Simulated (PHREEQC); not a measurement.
Predominance of Pb at 10 °C: total Pb 9e-07 mol/kgw, S(6) 0.011, in an inert sodium salt; pH is set by adding NaOH or an inert acid, and the ionic strength runs from 0.052 to 0.47 mol/kgw over the map. No CO2 enters from the air. The second axis is log10 of total F in mol/kgw; Pb is present as Pb, under 0.21 atm of O2. The run lets PbF2, Litharge, Anglesite, Larnakite precipitate or redissolve, and no other solid.  Each point names the form that holds most of the Pb.

The numbers come from PHREEQC with the ion-association model, wateq4f.dat.

At log total F = -2.5, how does the predominant form change with pH (grid from 1 to 9, step 0.67)?

Pb+2 at pH 1 to 2.33; PbSO4 (aq) at pH 3 to 7.67; PbOH+ at pH 8.33; Larnakite (solid) at pH 9.

At log total F = -3.5, how does the predominant form change with pH (grid from 1 to 9, step 0.67)?

Pb+2 at pH 1 to 2.33; PbSO4 (aq) at pH 3 to 7.67; PbOH+ at pH 8.33; Larnakite (solid) at pH 9.

Phases and species missing from the database can't appear, and slow reactions may keep a real system off this map. Constants without temperature data keep their 25 °C values here.
